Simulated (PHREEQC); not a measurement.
PHREEQC input (ion-association model, phreeqc.dat):

```
SOLUTION 1
  temp 20
  units mol/kgw
  pH 7 charge
  S(6) 0.0074
  Mn(2) 0.0074
  Cl 0.00172
  Sr 0.00086
END
```

Output (species under 1e-08 mol/kgw left out):

```
Initial solution 1.

-----------------------------Solution composition------------------------------

	Elements           Molality       Moles

	Cl                1.720e-03   1.720e-03
	Mn(2)             7.400e-03   7.400e-03
	S(6)              7.400e-03   7.400e-03
	Sr                8.600e-04   8.600e-04

----------------------------Description of solution----------------------------

                                       pH  =   6.650      Charge balance
                                       pe  =   4.000
    Specific Conductance (µS/cm,  20°C)  = 1234
                        Density (g/cm³)  =   0.99942
                               Volume (L)  =   1.00183
                        Activity of water  =   1.000
                 Ionic strength (mol/kgw)  =   2.478e-02
                       Mass of water (kg)  =   1.000e+00
                 Total alkalinity (eq/kg)  =   2.151e-16
                       Temperature (°C)  =  20.00
                  Electrical balance (eq)  =  -5.478e-13
 Percent error, 100*(Cat-|An|)/(Cat+|An|)  =  -0.00
                               Iterations  =   4
                                  Total H  = 1.110124e+02
                                  Total O  = 5.553582e+01

----------------------------Distribution of species----------------------------

                                               Log       Log       Log    mole V
   Species          Molality    Activity  Molality  Activity     Gamma  cm³/mol

   H+              2.536e-07   2.238e-07    -6.596    -6.650    -0.054      0.00
   OH-             3.572e-08   3.059e-08    -7.447    -7.514    -0.067     -4.19
   H2O             5.551e+01   9.997e-01     1.744    -0.000     0.000     18.05
Cl            1.720e-03
   Cl-             1.697e-03   1.456e-03    -2.770    -2.837    -0.067     18.02
   MnCl+           2.252e-05   1.947e-05    -4.647    -4.711    -0.063     -4.36
   MnCl2           1.230e-08   1.237e-08    -7.910    -7.907     0.002     92.48
Mn(2)         7.400e-03
   Mn+2            5.746e-03   3.282e-03    -2.241    -2.484    -0.243    -19.36
   MnSO4           1.631e-03   1.641e-03    -2.787    -2.785     0.002     24.92
   MnCl+           2.252e-05   1.947e-05    -4.647    -4.711    -0.063     -4.36
   MnOH+           2.881e-07   2.490e-07    -6.540    -6.604    -0.063     (0)
   MnCl2           1.230e-08   1.237e-08    -7.910    -7.907     0.002     92.48
S(6)          7.400e-03
   SO4-2           5.560e-03   3.097e-03    -2.255    -2.509    -0.254     14.25
   MnSO4           1.631e-03   1.641e-03    -2.787    -2.785     0.002     24.92
   SrSO4           2.084e-04   2.096e-04    -3.681    -3.679     0.002     24.04
   HSO4-           7.033e-08   6.055e-08    -7.153    -7.218    -0.065     40.02
Sr            8.600e-04
   Sr+2            6.516e-04   3.685e-04    -3.186    -3.434    -0.247    -17.34
   SrSO4           2.084e-04   2.096e-04    -3.681    -3.679     0.002     24.04

------------------------------Saturation indices-------------------------------

  Phase               SI** log IAP   log K(293 K,   1 atm)

  Celestite         0.69     -5.94   -6.63  SrSO4
  H2(g)           -21.34    -24.43   -3.09  H2
  H2O(g)           -1.63     -0.00    1.63  H2O
  Hausmannite      -8.54     53.75   62.29  Mn3O4
  Manganite        -3.87     21.47   25.34  MnOOH
  O2(g)           -42.31    -45.16   -2.85  O2
  Pyrochroite      -4.38     10.82   15.20  Mn(OH)2
  Pyrolusite      -10.08     32.12   42.19  MnO2:H2O

**For a gas, SI = log10(fugacity). Fugacity = pressure * phi / 1 atm.
  For ideal gases, phi = 1.
```

No solid was allowed to form. Examples of supersaturated solids here: Celestite. Others may be too. Rows of some solids may be left out of the saturation table. The pe isn't typed and stays at its default of 4, so the indices of metals, sulfur and redox gases mean little.
